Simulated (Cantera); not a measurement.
Cantera run, input and output.

```python
import numpy as np
import cantera as ct

gas = ct.Solution("gri30.yaml")
gas.TPX = 925, 101325, {'C2H6': 0.005, 'O2': 0.027, 'N2': 1}
reactor = ct.IdealGasConstPressureReactor(gas, energy="off", clone=False)
net = ct.ReactorNet([reactor])
net.rtol, net.atol = 1e-08, 1e-18
show = ['C2H6', 'O2', 'CH2CO', 'NO2', 'CH3', 'H2O']
times = np.geomspace(1e-05, 10, 15)

steps = ct.SolutionArray(gas, extra=["t"])
rows = []
print(f"{'t/s':>10s}{'T/K':>9s}{'P/Pa':>11s}" + "".join(f"{s:>11s}" for s in show))
for t in times:
    while net.time < t:
        t_next = net.step()
        steps.append(gas.state, t=t_next)
    rows.append([np.interp(t, steps.t, y) for y in (steps.T, steps.P, *steps(*show).X.T)])
    print(f"{t:10.3e}{rows[-1][0]:9.1f}{rows[-1][1]:11.4g}" + "".join(f"{x:11.3e}" for x in rows[-1][2:]))
rate = np.gradient(steps.T, steps.t)
print("integrator steps:", len(steps.t))
if steps.T.max() > steps.T[0] + 200:
    print(f"time of steepest temperature rise: {steps.t[rate.argmax()]:.4e} s")
gas.TPX = 925, 101325, {'C2H6': 0.005, 'O2': 0.027, 'N2': 1}
gas.equilibrate("TP")
print(f"equilibrium (TP): T = {gas.T:.1f} K  " + "  ".join(f"{s} {gas[s].X[0]:.3e}" for s in show))
```

Output:

```
       t/s      T/K       P/Pa       C2H6         O2      CH2CO        NO2        CH3        H2O
 1.000e-05    925.0  1.013e+05  4.845e-03  2.616e-02  1.620e-30  2.888e-42  2.819e-12  1.153e-16
 2.683e-05    925.0  1.013e+05  4.845e-03  2.616e-02  3.585e-28  1.031e-40  7.549e-12  1.212e-15
 7.197e-05    925.0  1.013e+05  4.845e-03  2.616e-02  7.090e-26  3.904e-39  2.016e-11  1.013e-14
 1.931e-04    925.0  1.013e+05  4.845e-03  2.616e-02  9.351e-24  3.505e-37  5.341e-11  7.799e-14
 5.179e-04    925.0  1.013e+05  4.845e-03  2.616e-02  7.421e-22  5.533e-35  1.386e-10  5.711e-13
 1.389e-03    925.0  1.013e+05  4.845e-03  2.616e-02  4.102e-20  7.829e-33  3.408e-10  3.943e-12
 3.728e-03    925.0  1.013e+05  4.845e-03  2.616e-02  1.691e-18  8.993e-31  7.335e-10  2.477e-11
 1.000e-02    925.0  1.013e+05  4.845e-03  2.616e-02  4.553e-17  7.363e-29  1.191e-09  1.303e-10
 2.683e-02    925.0  1.013e+05  4.845e-03  2.616e-02  6.720e-16  3.606e-27  1.344e-09  5.400e-10
 7.197e-02    925.0  1.013e+05  4.845e-03  2.616e-02  6.388e-15  1.180e-25  1.307e-09  2.043e-09
 1.931e-01    925.0  1.013e+05  4.845e-03  2.616e-02  5.444e-14  3.913e-24  1.211e-09  1.016e-08
 5.179e-01    925.0  1.013e+05  4.845e-03  2.616e-02  6.415e-13  2.216e-22  1.028e-09  9.583e-08
 1.389e+00    925.0  1.013e+05  4.843e-03  2.616e-02  2.448e-11  1.595e-20  7.669e-10  1.296e-06
 3.728e+00    925.0  1.013e+05  4.824e-03  2.615e-02  3.098e-09  9.642e-19  4.779e-10  1.875e-05
 1.000e+01    925.0  1.013e+05  4.361e-03  2.591e-02  1.767e-06  1.647e-16  4.518e-10  4.618e-04
integrator steps: 582
equilibrium (TP): T = 925.0 K  C2H6 1.645e-86  O2 9.182e-03  CH2CO 5.588e-56  NO2 5.937e-08  CH3 5.862e-50  H2O 1.450e-02
```

Model: GRI-Mech 3.0 (53 species, 325 reactions), integrated in Cantera. Below about 1000 K GRI-Mech 3.0 lacks low-temperature oxidation paths. The temperature is held fixed by assumption; the heat of reaction is taken as removed at once.
